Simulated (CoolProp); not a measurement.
A single-stage vapour-compression cycle with the fluid: evaporating at 325.15 K (dew point), condensing at 388.15 K (bubble point), superheat 0 K, subcooling 2 K, compressor efficiency 0.65, no pressure losses. The same conditions are run with several fluids, on thermodynamics alone (safety and materials aside).

Computed with CoolProp (reference Helmholtz-energy equation of state of each fluid (diethyl ether: Thol 2014; toluene: Lemmon 2006; n-perfluorohexane: Gao 2022; dimethyl ether: Wu 2011; water: Wagner 2002; R123: Younglove 1994)).

Rank diethyl ether, toluene, n-perfluorohexane, dimethyl ether, water, R123 by cooling COP, highest first.

toluene (2.75), water (2.66), R123 (2.35), diethyl ether (2.27), dimethyl ether (1.86), n-perfluorohexane (0.999)

```json
[
 {"fluid": "diethyl ether", "pressure ratio": "5.00", "discharge temperature (K)": "388.1", "refrigerating effect (kJ/kg)": "185", "volumetric capacity (kJ/m³)": "989"},
 {"fluid": "toluene", "pressure ratio": "8.57", "discharge temperature (K)": "401.9", "refrigerating effect (kJ/kg)": "281", "volumetric capacity (kJ/m³)": "129"},
 {"fluid": "n-perfluorohexane", "pressure ratio": "6.02", "discharge temperature (K)": "388.1", "refrigerating effect (kJ/kg)": "16.1", "volumetric capacity (kJ/m³)": "181"},
 {"fluid": "dimethyl ether", "pressure ratio": "3.59", "discharge temperature (K)": "410.6", "refrigerating effect (kJ/kg)": "170", "volumetric capacity (kJ/m³)": "4290"},
 {"fluid": "water", "pressure ratio": "12.4", "discharge temperature (K)": "727.6", "refrigerating effect (kJ/kg)": "2120", "volumetric capacity (kJ/m³)": "193"},
 {"fluid": "R123", "pressure ratio": "4.80", "discharge temperature (K)": "392.9", "refrigerating effect (kJ/kg)": "91.9", "volumetric capacity (kJ/m³)": "1270"}
]
```

The compression ends wet for: diethyl ether; n-perfluorohexane.
